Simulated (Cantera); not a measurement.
# Ignition delay

Mixture: C₂H₄ : O₂ : N₂ = 1 : 1.76 : 6.64 (molar parts), equivalence ratio 1.7, at 1.00 atm, adiabatic and at constant pressure. Ignition delay is the time to a rise of 400 K.

Detailed kinetics in Cantera: GRI-Mech 3.0 (53 species, 325 reactions). GRI-Mech 3.0 was tuned for natural gas; its chemistry of ethylene as a main component is partial and can be far from experiment. Where the delays flatten at high temperature, the 400 K rule measures the pace of heat release, not the induction time.

```csv
T0 (K),delay (ms)
1175,1.03
1275,0.137
1375,0.0544
1475,0.0311
1575,0.0206
1675,0.0148
1775,0.0113
1875,0.00884
1975,0.00711
```

| Property | Result |
|---|---|
| apparent activation energy between 1775 and 1975 K | 67 kJ/mol |
